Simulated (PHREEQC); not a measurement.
0.011 g of hydrous ferric oxide (600 m²/g; 0.2 weak and 0.005 strong sites per Fe, Dzombak-Morel constants, diffuse double layer) in 1 kg of water with 0.01 mol/kgw of an inert sodium salt and 1.6e-06 mol/kgw H3BO3 and 5.2e-05 mol/kgw CuSO4, at 25 °C; the pH is set by adding NaOH or the inert anion's acid. O2 is buffered at 0.21 atm. No CO2 enters from the air. No solid was allowed to form.

Base run: PHREEQC, ion-association model, wateq4f.dat. Each further column changes one thing. The table gives Cu sorbed (%).

```csv
pH,base,no electrostatic term (-no_edl),background salt from 0.01 to 0.001 mol/kgw,oxide from 0.011 to 0.055 g/kgw,5.2e-05 mol/kgw NaH2PO4 added
3,0.0,0.0,0.0,0.0,0.0
4.33,0.5,0.6,0.6,2.5,0.5
5.67,14.4,26.2,15.5,51.1,10.9
7,28.7,48.2,27.7,93.6,28.6
8.33,22.2,46.3,21.5,88.4,30.7
9.67,20.7,11.8,20.9,85.3,24.3
11,18.7,0.2,19.9,77.9,18.7
```

In at least one series the solution becomes supersaturated in solids that the run did not let form, among them Tenorite, Brochantite, Antlerite. The database's constant for dissolved Cu(OH)2 is higher than later reviews accept. The oxide is taken as insoluble; below pH 4 it would dissolve. H3PO4, which wateq4f.dat lacks, is added to it with the constant of phreeqc.dat. The database has no phosphate complexes of Cu.
